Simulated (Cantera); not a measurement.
A Cantera script and what it prints.

```python
import numpy as np
import cantera as ct

gas_names = """
    Electron C C+ C- CCL CCLF3 CCL2 CCL2F2 CCL3 CCL3F CCL4 CF CF+ CF2 CF2+ CF3 CF3+ CF4 CH CH+ CHCL
    CHCLF2 CHCL2F CHCL3 CHF3 CH2 CH2CLF CH2CL2 CH2F2 CH3 CH3CL CH3F CH4 C2 C2+ C2- C2CL2 C2CL4 C2CL6
    C2F2 C2F4 C2H C2HCL C2HF C2H2,acetylene C2H2,vinylidene C2H3,vinyl C2H4 C2H5 C2H6 C3 C3H3,propargyl
    C3H4,allene C3H4,propyne C3H4,cyclo- C3H5,allyl C3H6,propylene C3H6,cyclo- C3H7,n-propyl
    C3H7,i-propyl C3H8 C4 C4H2 C4H4,1,3-cyclo- C4H6,butadiene C4H6,2-butyne C4H6,cyclo- C4H8,1-butene
    C4H8,cis2-buten C4H8,tr2-butene C4H8,isobutene C4H8,cyclo- C4H9,n-butyl C4H9,i-butyl C4H9,s-butyl
    C4H9,t-butyl C4H10,isobutane C4H10,n-butane C5 C5H6,1,3cyclo- C5H8,cyclo- C5H10,1-pentene
    C5H10,cyclo- C5H11,pentyl C5H11,t-pentyl C5H12,n-pentane C5H12,i-pentane CH3C(CH3)2CH3 C6H2
    C6H5,phenyl C6H6 C6H10,cyclo- C6H12,1-hexene C6H12,cyclo- C6H13,n-hexyl C7H7,benzyl C7H8
    C7H14,1-heptene C7H15,n-heptyl C7H16,n-heptane C8H8,styrene C8H10,ethylbenz C8H16,1-octene
    C8H17,n-octyl C8H18,isooctane C8H18,n-octane C9H19,n-nonyl C10H8,naphthale C10H21,n-decyl
    C12H9,o-bipheny C12H10,bipheny CL CL+ CL- CLF CLF3 CL2 F F+ F- F2 H H+ H- HCL HF H2 H2+ H2- H2F2
    H3F3 H4F4 H5F5 H6F6 H7F7
""".split()
cond_names = """
    C(gr) C6H6(L) C7H8(L) C8H18(L),n-octa
""".split()


def load(file, names, dense=False):
    # The tables refer to 1 bar. Condensed volumes are neglected.
    table = {s.name: s for s in ct.Species.list_from_file(file)}
    out = []
    for n in names:
        d = dict(table[n].input_data)
        d["thermo"] = dict(d["thermo"], **{"reference-pressure": 1e5})
        if dense:
            d["equation-of-state"] = {"model": "constant-volume", "density": "1e6 g/cm^3"}
        out.append(ct.Species.from_dict(d))
    return out


gas = ct.Solution(thermo="ideal-gas", species=load("nasa_gas.yaml", gas_names))
cond = {s.name: ct.Solution(thermo="fixed-stoichiometry", species=[s], name=s.name)
        for s in load("nasa_condensed.yaml", cond_names, dense=True)}
atoms = {
    'c-C4F8': {'C': 4, 'F': 8},
    'CH4': {'C': 1, 'H': 4},
    'H2': {'H': 2},
    'HCl': {'H': 1, 'CL': 1},
}
top_T = {'C(gr)': 4500}  # K; cautious upper limits of use, not melting points


def equilibrate(T, P, feed):
    n = {}
    for name, mol in feed.items():
        for a, k in atoms[name].items():
            n[a] = n.get(a, 0.0) + k * mol
    gas.TPX = T, P, n
    mass = sum(n.values()) * gas.mean_molecular_weight
    gas.equilibrate("TP")
    valid = [c for c in cond.values() if c.min_temp <= T <= top_T.get(c.name, c.max_temp)]
    mix = ct.Mixture([(gas, mass / gas.mean_molecular_weight)] + [(c, 0.0) for c in valid])
    mix.T, mix.P = T, P
    mix.equilibrate("TP", solver="vcs", rtol=1e-11, max_steps=5000)
    return mix


results = []
feed = {'c-C4F8': 1, 'CH4': 0.069, 'H2': 16, 'HCl': 0.23}  # mol
P = 75  # Pa
for T in [2000, 2500, 3000, 3500, 4000, 4500, 5000]:
    mix = equilibrate(T, P, feed)
    results.append((T, P, feed, dict(zip(mix.species_names, mix.species_moles))))

top = {s: max(r[3][s] / sum(r[3][g] for g in gas_names) for r in results) for s in gas_names}
cols = sorted((s for s in top if top[s] > 0.0001), key=lambda s: -top[s])[:7]
seen = [c for c in cond_names if any(r[3].get(c, 0) > 1e-12 for r in results)]
print("log10 of partial pressures in bar; condensed amounts in mol")
print(f"{'T/K':>10s}" + "".join(f"{s[:9]:>10s}" for s in cols + seen))
for T, P, feed, n in results:
    ng = sum(n[g] for g in gas_names)
    print(f"{T:10.4g}" + "".join(f"{np.log10(max(n[s] / ng * P / 1e5, 1e-99)):10.3f}" for s in cols)
          + "".join(f"{n.get(c, 0):10.4g}" for c in seen))
```

Output:

```
log10 of partial pressures in bar; condensed amounts in mol
       T/K         H        H2        HF         F         C        C3       HCL     C(gr)
      2000    -4.477    -3.377    -3.541    -8.027   -10.517   -10.557    -5.107     4.051
      2500    -3.475    -3.750    -3.645    -6.049    -6.779    -6.304    -5.552     3.851
      3000    -3.280    -4.956    -3.895    -4.427    -4.713    -4.760    -6.843         0
      3500    -3.267    -6.076    -4.851    -3.913    -4.188    -6.516    -8.036         0
      4000    -3.265    -6.934    -5.930    -3.876    -4.168    -8.961    -8.897         0
      4500    -3.264    -7.606    -6.799    -3.874    -4.168   -10.909    -9.565         0
      5000    -3.265    -8.146    -7.499    -3.874    -4.170   -12.476   -10.101         0
```

Equilibrium computed with Cantera from the NASA thermochemical tables; the gas is ideal and each condensed phase is pure. The feed counts by its element totals alone.
